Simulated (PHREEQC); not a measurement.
A made-up water analysis in mmol/kgw, 20 °C, pH 6.75, pe 12: Na 3.83; K 1.26; Ca 2.99; Mg 5.25; Cl 11.1; S(6) 1.35; Alkalinity (meq/kgw) 7.64; Pb 0.00329; Si 0.00653; F 0.3; Ba 0.00331.

Na is adjusted to close the charge balance.
Valence states are taken as typed.

The numbers come from PHREEQC with the ion-association model, wateq4f.dat.

This is a speciation only: nothing precipitates in the calculation.

Q: Order these Ba species by the share of Ba that they hold, largest first: BaHCO3+, BaSO4, Ba+2.

A: Ba+2 (86 %), BaSO4 (11 %), BaHCO3+ (2.8 %)

Q: Order these Ca species by the share of Ca that they hold, largest first: CaSO4, CaHCO3+, CaCO3, Ca+2.

A: Ca+2 (91 %), CaSO4 (4.7 %), CaHCO3+ (4.2 %), CaCO3 (0.11 %)

The pH is 6.75 and the ionic strength 0.0289 mol/kgw. Examples of supersaturated solids here: Fluorite, Barite. Others may be too. Species that the database lacks are ignored. SiF6-2 is the database's only silicon fluoride.
